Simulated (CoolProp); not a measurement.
A single-stage vapour-compression cycle with the fluid: evaporating at 226.15 K (dew point), condensing at 262.15 K (bubble point), superheat 8 K, subcooling 2 K, compressor efficiency 0.7, no pressure losses. The same conditions are run with several fluids, on thermodynamics alone (safety and materials aside).

Values from CoolProp's reference Helmholtz-energy equation of state of each fluid (dimethyl ether: Wu 2011; R143a: Lemmon and Jacobsen 2000; hydrogen sulfide: Lemmon 2006; R152A: Outcalt 1996; R1234yf: Lemmon 2022; isobutene: Lemmon 2005).

Question: Rank dimethyl ether, R143a, hydrogen sulfide, R152A, R1234yf, isobutene by cooling COP, highest first.

Answer: isobutene (3.94), dimethyl ether (3.90), R152A (3.88), R1234yf (3.84), R143a (3.80), hydrogen sulfide (3.71)

```csv
fluid,pressure ratio,discharge temperature (K),refrigerating effect (kJ/kg),volumetric capacity (kJ/m³)
dimethyl ether,5.17,315.8,424,352
R143a,4.23,296.0,186,861
hydrogen sulfide,3.87,363.0,470,1620
R152A,5.38,316.8,302,338
R1234yf,4.89,286.7,155,404
isobutene,5.65,299.2,365,163
```
